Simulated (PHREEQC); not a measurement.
Part of a PHREEQC output (ion-association model, wateq4f.dat) (species under 1e-09 mol/kgw left out):

```
Initial solution 1.

-----------------------------Solution composition------------------------------

	Elements           Molality       Moles

	Ag                5.600e-02   5.600e-02
	Cl                5.600e-04   5.600e-04
	Cu(2)             9.800e-05   9.800e-05
	F                 5.600e-02   5.600e-02
	N(5)              1.960e-04   1.960e-04
	Na                5.600e-04   5.600e-04

----------------------------Description of solution----------------------------

                                       pH  =   6.561      Charge balance
                                       pe  =   4.000
                        Activity of water  =   0.998
                 Ionic strength (mol/kgw)  =   5.190e-02
                       Mass of water (kg)  =   1.000e+00
                 Total alkalinity (eq/kg)  =   9.338e-19
                       Temperature (°C)  =  20.00
                  Electrical balance (eq)  =  -6.058e-17
 Percent error, 100*(Cat-|An|)/(Cat+|An|)  =  -0.00
                               Iterations  =   6
                                  Total H  = 1.110125e+02
                                  Total O  = 5.550682e+01

----------------------------Distribution of species----------------------------

                                               Log       Log       Log    mole V
   Species          Molality    Activity  Molality  Activity     Gamma  cm³/mol

   H+              3.218e-07   2.746e-07    -6.492    -6.561    -0.069      0.00
   OH-             3.046e-08   2.468e-08    -7.516    -7.608    -0.091     (0)
   H2O             5.551e+01   9.982e-01     1.744    -0.001     0.000     18.05
Ag            5.600e-02
   Ag+             5.113e-02   4.195e-02    -1.291    -1.377    -0.086     (0)
   AgF             4.310e-03   4.362e-03    -2.365    -2.360     0.005     (0)
   AgCl            5.509e-04   5.576e-04    -3.259    -3.254     0.005     (0)
   AgNO3           3.298e-06   3.338e-06    -5.482    -5.476     0.005     (0)
   AgCl2-          4.655e-07   3.819e-07    -6.332    -6.418    -0.086     (0)
   AgOH            1.507e-07   1.525e-07    -6.822    -6.817     0.005     (0)
Cl            5.600e-04
   AgCl            5.509e-04   5.576e-04    -3.259    -3.254     0.005     (0)
   Cl-             8.140e-06   6.607e-06    -5.089    -5.180    -0.091     (0)
   AgCl2-          4.655e-07   3.819e-07    -6.332    -6.418    -0.086     (0)
Cu(2)         9.800e-05
   Cu+2            6.125e-05   2.943e-05    -4.213    -4.531    -0.318     (0)
   CuF+            2.607e-05   2.139e-05    -4.584    -4.670    -0.086     (0)
   Cu(OH)2         8.031e-06   8.127e-06    -5.095    -5.090     0.005     (0)
   CuOH+           1.313e-06   1.070e-06    -5.882    -5.971    -0.089     (0)
   Cu2(OH)2+2      6.674e-07   3.024e-07    -6.176    -6.519    -0.344     (0)
F             5.600e-02
   F-              5.163e-02   4.184e-02    -1.287    -1.378    -0.091     (0)
   AgF             4.310e-03   4.362e-03    -2.365    -2.360     0.005     (0)
   CuF+            2.607e-05   2.139e-05    -4.584    -4.670    -0.086     (0)
   HF              1.557e-05   1.576e-05    -4.808    -4.802     0.005     (0)
   NaF             1.075e-05   1.088e-05    -4.969    -4.963     0.005     (0)
   HF2-            2.994e-06   2.426e-06    -5.524    -5.615    -0.091     (0)
N(5)          1.960e-04
   NO3-            1.927e-04   1.551e-04    -3.715    -3.809    -0.094     (0)
   AgNO3           3.298e-06   3.338e-06    -5.482    -5.476     0.005     (0)
Na            5.600e-04
   Na+             5.493e-04   4.518e-04    -3.260    -3.345    -0.085     (0)
   NaF             1.075e-05   1.088e-05    -4.969    -4.963     0.005     (0)

------------------------------Saturation indices-------------------------------

  Phase               SI** log IAP   log K(293 K,   1 atm)

  Ag2O             -2.34     10.37   12.71  Ag2O
  AgF:4H2O         -3.26     -2.76    0.50  AgF:4H2O
  AgMetal           8.45     -5.38  -13.83  Ag
  Atacamite        -2.13      5.44    7.57  Cu2(OH)3Cl
  Cerargyrite       3.39     -6.56   -9.95  AgCl
  Cu(OH)2          -0.24      8.59    8.83  Cu(OH)2
  Cu2(OH)3NO3      -2.65      6.81    9.46  Cu2(OH)3NO3
  CuF2             -6.83     -7.29   -0.45  CuF2
  CuF2:2H2O        -2.79     -7.29   -4.50  CuF2:2H2O
  H2(g)           -21.12    -24.25   -3.13  H2
  H2O(g)           -1.64     -0.00    1.64  H2O
  Halite          -10.10     -8.53    1.57  NaCl
  Melanothallite  -18.78    -14.89    3.88  CuCl2
  O2(g)           -42.67    -45.52   -2.85  O2
  Tenorite          0.78      8.59    7.81  CuO

**For a gas, SI = log10(fugacity). Fugacity = pressure * phi / 1 atm.
  For ideal gases, phi = 1.
```

Task: What share of the Na does its main species hold, and what mean charge does dissolved Na carry?

Result: Na+ holds 98 % of the Na; over all its species the charge per Na is 0.98.

Precipitation was switched off in this run. The solution is supersaturated, for example in Cerargyrite, Tenorite (slow to form), so a real one may precipitate; this is no full list. Rows of some solids may be left out of the saturation table. The pe isn't typed and stays at its default of 4, so the indices of metals, sulfur and redox gases mean little.
